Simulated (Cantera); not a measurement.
Feed: 1 mol Si, 1.2 mol NH₃, 15 mol CO, at 0.100 bar.

Cantera equilibrium calculation (NASA polynomials, part measured and part estimated; ideal gas, pure solids and liquids). Candidate condensed phases: C, C₆H₆, C₇H₈, C₈H₁₈, H₂O, Si, SiC, SiO₂, Si₂N₂O, Si₃N₄; 151 gas species. Rates play no part.

### Question
At 327 °C, list the 6 most abundant gas species with their mole fractions, and the condensed phases.

### Answer
CO₂ 0.707, H₂O 0.184, N₂ 0.0739, H₂ 0.0257, CH₄ 0.00623, CO 0.00350. Condensed: C(graphite) + SiO₂(α-quartz).
